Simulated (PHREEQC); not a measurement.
Part of a PHREEQC output (ion-association model, wateq4f.dat) (species under 1e-09 mol/kgw left out):

```
Initial solution 1.

-----------------------------Solution composition------------------------------

	Elements           Molality       Moles

	Cd                2.400e-03   2.400e-03
	I                 4.800e-03   4.800e-03

----------------------------Description of solution----------------------------

                                       pH  =   6.026      Charge balance
                                       pe  =   4.000
                        Activity of water  =   1.000
                 Ionic strength (mol/kgw)  =   5.948e-03
                       Mass of water (kg)  =   1.000e+00
                 Total alkalinity (eq/kg)  =   4.246e-18
                       Temperature (°C)  =  55.00
                  Electrical balance (eq)  =   1.015e-16
 Percent error, 100*(Cat-|An|)/(Cat+|An|)  =   0.00
                               Iterations  =   5
                                  Total H  = 1.110124e+02
                                  Total O  = 5.550622e+01

----------------------------Distribution of species----------------------------

                                               Log       Log       Log    mole V
   Species          Molality    Activity  Molality  Activity     Gamma  cm³/mol

   H+              1.019e-06   9.425e-07    -5.992    -6.026    -0.034      0.00
   OH-             8.187e-08   7.498e-08    -7.087    -7.125    -0.038     (0)
   H2O             5.551e+01   9.999e-01     1.744    -0.000     0.000     18.28
Cd            2.400e-03
   Cd+2            1.809e-03   1.278e-03    -2.743    -2.893    -0.151     (0)
   CdI+            5.184e-04   4.753e-04    -3.285    -3.323    -0.038     (0)
   CdI2            7.150e-05   7.160e-05    -4.146    -4.145     0.001     (0)
   CdOH+           9.287e-07   8.514e-07    -6.032    -6.070    -0.038     (0)
   Cd2OH+3         8.294e-09   3.796e-09    -8.081    -8.421    -0.339     (0)
I             4.800e-03
   I-              4.139e-03   3.794e-03    -2.383    -2.421    -0.038     (0)
   CdI+            5.184e-04   4.753e-04    -3.285    -3.323    -0.038     (0)
   CdI2            7.150e-05   7.160e-05    -4.146    -4.145     0.001     (0)

------------------------------Saturation indices-------------------------------

  Phase               SI** log IAP   log K(328 K,   1 atm)

  Cd(gamma)       -23.27    -10.89   12.37  Cd
  Cd(OH)2          -4.49      9.16   13.65  Cd(OH)2
  Cd(OH)2(a)       -3.18      9.16   12.34  Cd(OH)2
  CdI2             -4.40     -7.74   -3.34  CdI2
  CdMetal         -23.18    -10.89   12.28  Cd
  H2(g)           -20.05    -23.32   -3.27  H2
  H2O(g)           -0.80     -0.00    0.80  H2O
  Monteponite      -2.95      9.16   12.11  CdO
  O2(g)           -33.90    -36.94   -3.05  O2

**For a gas, SI = log10(fugacity). Fugacity = pressure * phi / 1 atm.
  For ideal gases, phi = 1.
```

Task: What share of the Cd does its main species hold, and what mean charge does dissolved Cd carry?

Result: Cd+2 holds 75 % of the Cd; over all its species the charge per Cd is 1.72.

Precipitation was switched off in this run. Species that the database lacks are ignored. At this temperature some constants are extrapolated from 25 °C, and those without enthalpy data are left unchanged. Rows of some solids may be left out of the saturation table. The pe isn't typed and stays at its default of 4, so the indices of metals, sulfur and redox gases mean little. Solids whose constants lack an enthalpy keep their 25 °C log K in the table.
